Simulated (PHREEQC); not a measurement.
PHREEQC input (ion-association model, wateq4f.dat):

```
SOLUTION 1
  temp 25
  units mmol/kgw
  pH 7 charge
  F 9.1
  N(-3) 4
END
```

Output:

```
Initial solution 1.

-----------------------------Solution composition------------------------------

	Elements           Molality       Moles

	F                 9.100e-03   9.100e-03
	N(-3)             4.000e-03   4.000e-03

----------------------------Description of solution----------------------------

                                       pH  =   3.182      Charge balance
                                       pe  =   4.000
                        Activity of water  =   1.000
                 Ionic strength (mol/kgw)  =   4.703e-03
                       Mass of water (kg)  =   1.000e+00
                 Total alkalinity (eq/kg)  =  -5.100e-03
                       Temperature (°C)  =  25.00
                  Electrical balance (eq)  =  -4.614e-15
 Percent error, 100*(Cat-|An|)/(Cat+|An|)  =  -0.00
                               Iterations  =   7
                                  Total H  = 1.110335e+02
                                  Total O  = 5.550622e+01

----------------------------Distribution of species----------------------------

                                               Log       Log       Log    mole V
   Species          Molality    Activity  Molality  Activity     Gamma  cm³/mol

   H+              7.028e-04   6.573e-04    -3.153    -3.182    -0.029      0.00
   OH-             1.641e-11   1.523e-11   -10.785   -10.817    -0.032     (0)
   H2O             5.551e+01   9.998e-01     1.744    -0.000     0.000     18.07
F             9.100e-03
   F-              4.628e-03   4.295e-03    -2.335    -2.367    -0.032     (0)
   HF              4.229e-03   4.233e-03    -2.374    -2.373     0.000     (0)
   HF2-            7.517e-05   6.976e-05    -4.124    -4.156    -0.032     (0)
   H2F2            4.665e-05   4.670e-05    -4.331    -4.331     0.000     (0)
H(0)          6.110e-18
   H2              3.055e-18   3.058e-18   -17.515   -17.515     0.000     (0)
N(-3)         4.000e-03
   NH4+            4.000e-03   3.716e-03    -2.398    -2.430    -0.032     (0)
   NH3             3.222e-09   3.222e-09    -8.492    -8.492     0.000     (0)
O(0)          0.000e+00
   O2              0.000e+00   0.000e+00   -57.352   -57.351     0.000     (0)

------------------------------Saturation indices-------------------------------

  Phase               SI** log IAP   log K(298 K,   1 atm)

  H2(g)           -14.36    -17.51   -3.15  H2
  H2O(g)           -1.51     -0.00    1.51  H2O
  NH3(g)          -10.26     -8.49    1.77  NH3
  O2(g)           -54.46    -57.35   -2.89  O2

**For a gas, SI = log10(fugacity). Fugacity = pressure * phi / 1 atm.
  For ideal gases, phi = 1.
```

Precipitation was switched off in this run. Species that the database lacks are ignored. Rows of some solids may be left out of the saturation table. The pe isn't typed and stays at its default of 4, so the indices of metals, sulfur and redox gases mean little.
